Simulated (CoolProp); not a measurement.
The fluid at 243.78 K and 2.69 MPa (liquid) is heated at constant pressure to 264.7 K. The same conditions are run with several fluids, on thermodynamics alone (safety and materials aside).

Model: reference Helmholtz-energy equation of state of each fluid (C2F6 (R116): Lemmon 2006; the fluoroketone C6F12O (FK-5-1-12): McLinden 2015; n-perfluoropentane: Gao 2022; ethylbenzene: Zhou 2012; acetone: Lemmon 2006), in CoolProp.

Task: Rank C2F6 (R116), the fluoroketone C6F12O (FK-5-1-12), n-perfluoropentane, ethylbenzene, acetone by heat (kJ/kg), highest first.

Result: acetone (42.9), ethylbenzene (33.8), C2F6 (R116) (24.0), the fluoroketone C6F12O (FK-5-1-12) (22.7), n-perfluoropentane (20.1)

```csv
fluid,final density (kg/m³)
C2F6 (R116),1240
the fluoroketone C6F12O (FK-5-1-12),1710
n-perfluoropentane,1720
ethylbenzene,893
acetone,823
```
